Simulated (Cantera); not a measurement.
Input: 1 mol CH₃SiCl₃, 3.1 mol HCl, a varied amount of H₂, held at 9600 Pa.

Points: T (K) = 1725, 1775, 1825, 1875, 1925, 1975, 2025, 2075, 2125, 2175, 2225; n(H2) (mol) = 3.1, 3.8, 4.6, 5.6, 6.8, 8.2, 10, 12, 15, 18, 22, 27, 32.

Cantera's Mixture.equilibrate('TP', solver="vcs", rtol=1e-11, max_steps=5000) on the NASA tables stopped like this:

```
ERROR: FAILURE its = 5001!

*******************************************************************************
CanteraError thrown by MultiPhase::equilibrate:
VCS solver failed. Return code: -1
*******************************************************************************
```

What got this run through?

One answer among several that fit: The failure is numerical, not chemical. The same input converged with solver="gibbs", rtol=1e-10, max_steps=50000, and the result passed a check of the equilibrium conditions:
```
   1725        3.1  C(gr) + SiC(b)
   1725        3.8  C(gr) + SiC(b)
   1725        4.6  C(gr) + SiC(b)
   1725        5.6  C(gr) + SiC(b)
   1725        6.8  C(gr) + SiC(b)
   1725        8.2  C(gr) + SiC(b)
   1725         10  C(gr) + SiC(b)
   1725         12  C(gr) + SiC(b)
   1725         15  C(gr) + SiC(b)
   1725         18  C(gr) + SiC(b)
   1725         22  C(gr) + SiC(b)
   1725         27  C(gr) + SiC(b)
   1725         32  C(gr) + SiC(b)
   1775        3.1  C(gr) + SiC(b)
   1775        3.8  C(gr) + SiC(b)
   1775        4.6  C(gr) + SiC(b)
   1775        5.6  C(gr) + SiC(b)
   1775        6.8  C(gr) + SiC(b)
   1775        8.2  C(gr) + SiC(b)
   1775         10  C(gr) + SiC(b)
   1775         12  C(gr) + SiC(b)
   1775         15  C(gr) + SiC(b)
   1775         18  C(gr) + SiC(b)
   1775         22  C(gr) + SiC(b)
   1775         27  C(gr) + SiC(b)
   1775         32  C(gr) + SiC(b)
   1825        3.1  C(gr) + SiC(b)
   1825        3.8  C(gr) + SiC(b)
   1825        4.6  C(gr) + SiC(b)
   1825        5.6  C(gr) + SiC(b)
   1825        6.8  C(gr) + SiC(b)
   1825        8.2  C(gr) + SiC(b)
   1825         10  C(gr) + SiC(b)
   1825         12  C(gr) + SiC(b)
   1825         15  C(gr) + SiC(b)
   1825         18  C(gr) + SiC(b)
   1825         22  C(gr) + SiC(b)
   1825         27  C(gr) + SiC(b)
   1825         32  C(gr) + SiC(b)
   1875        3.1  C(gr) + SiC(b)
   1875        3.8  C(gr) + SiC(b)
   1875        4.6  C(gr) + SiC(b)
   1875        5.6  C(gr) + SiC(b)
   1875        6.8  C(gr) + SiC(b)
   1875        8.2  C(gr) + SiC(b)
   1875         10  C(gr) + SiC(b)
   1875         12  C(gr) + SiC(b)
   1875         15  C(gr) + SiC(b)
   1875         18  C(gr) + SiC(b)
   1875         22  C(gr) + SiC(b)
   1875         27  C(gr) + SiC(b)
   1875         32  C(gr) + SiC(b)
   1925        3.1  C(gr) + SiC(b)
   1925        3.8  C(gr) + SiC(b)
   1925        4.6  C(gr) + SiC(b)
   1925        5.6  C(gr) + SiC(b)
   1925        6.8  C(gr) + SiC(b)
   1925        8.2  C(gr) + SiC(b)
   1925         10  C(gr) + SiC(b)
   1925         12  C(gr) + SiC(b)
   1925         15  C(gr) + SiC(b)
   1925         18  C(gr) + SiC(b)
   1925         22  C(gr) + SiC(b)
   1925         27  C(gr) + SiC(b)
   1925         32  C(gr) + SiC(b)
   1975        3.1  C(gr) + SiC(b)
   1975        3.8  C(gr) + SiC(b)
   1975        4.6  C(gr) + SiC(b)
   1975        5.6  C(gr) + SiC(b)
   1975        6.8  C(gr) + SiC(b)
   1975        8.2  C(gr) + SiC(b)
   1975         10  C(gr) + SiC(b)
   1975         12  C(gr) + SiC(b)
   1975         15  C(gr) + SiC(b)
   1975         18  C(gr) + SiC(b)
   1975         22  C(gr) + SiC(b)
   1975         27  C(gr) + SiC(b)
   1975         32  C(gr) + SiC(b)
   2025        3.1  C(gr) + SiC(b)
   2025        3.8  C(gr) + SiC(b)
   2025        4.6  C(gr) + SiC(b)
   2025        5.6  C(gr) + SiC(b)
   2025        6.8  C(gr) + SiC(b)
   2025        8.2  C(gr) + SiC(b)
   2025         10  C(gr) + SiC(b)
   2025         12  C(gr) + SiC(b)
   2025         15  C(gr) + SiC(b)
   2025         18  C(gr) + SiC(b)
   2025         22  C(gr) + SiC(b)
   2025         27  C(gr) + SiC(b)
   2025         32  C(gr) + SiC(b)
   2075        3.1  C(gr) + SiC(b)
   2075        3.8  C(gr) + SiC(b)
   2075        4.6  C(gr) + SiC(b)
   2075        5.6  C(gr) + SiC(b)
   2075        6.8  C(gr) + SiC(b)
   2075        8.2  C(gr) + SiC(b)
   2075         10  C(gr) + SiC(b)
   2075         12  C(gr) + SiC(b)
   2075         15  C(gr) + SiC(b)
   2075         18  C(gr) + SiC(b)
   2075         22  C(gr) + SiC(b)
   2075         27  C(gr) + SiC(b)
   2075         32  C(gr) + SiC(b)
   2125        3.1  C(gr) + SiC(b)
   2125        3.8  C(gr) + SiC(b)
   2125        4.6  C(gr) + SiC(b)
   2125        5.6  C(gr) + SiC(b)
   2125        6.8  C(gr) + SiC(b)
   2125        8.2  C(gr) + SiC(b)
   2125         10  C(gr) + SiC(b)
   2125         12  C(gr) + SiC(b)
   2125         15  C(gr) + SiC(b)
   2125         18  C(gr) + SiC(b)
   2125         22  C(gr) + SiC(b)
   2125         27  C(gr) + SiC(b)
   2125         32  C(gr) + SiC(b)
   2175        3.1  C(gr) + SiC(b)
   2175        3.8  C(gr) + SiC(b)
   2175        4.6  C(gr) + SiC(b)
   2175        5.6  C(gr) + SiC(b)
   2175        6.8  C(gr) + SiC(b)
   2175        8.2  C(gr) + SiC(b)
   2175         10  C(gr) + SiC(b)
   2175         12  C(gr) + SiC(b)
   2175         15  C(gr) + SiC(b)
   2175         18  C(gr) + SiC(b)
   2175         22  C(gr) + SiC(b)
   2175         27  C(gr) + SiC(b)
   2175         32  C(gr) + SiC(b)
   2225        3.1  C(gr) + SiC(b)
   2225        3.8  C(gr) + SiC(b)
   2225        4.6  C(gr) + SiC(b)
   2225        5.6  C(gr) + SiC(b)
   2225        6.8  C(gr) + SiC(b)
   2225        8.2  C(gr) + SiC(b)
   2225         10  C(gr) + SiC(b)
   2225         12  C(gr) + SiC(b)
   2225         15  C(gr) + SiC(b)
   2225         18  C(gr) + SiC(b)
   2225         22  C(gr) + SiC(b)
   2225         27  C(gr) + SiC(b)
   2225         32  C(gr) + Si
```

The gas is ideal and each condensed phase is pure. The feed counts by its element totals alone. The tables' values for SiCl3 are old estimates.
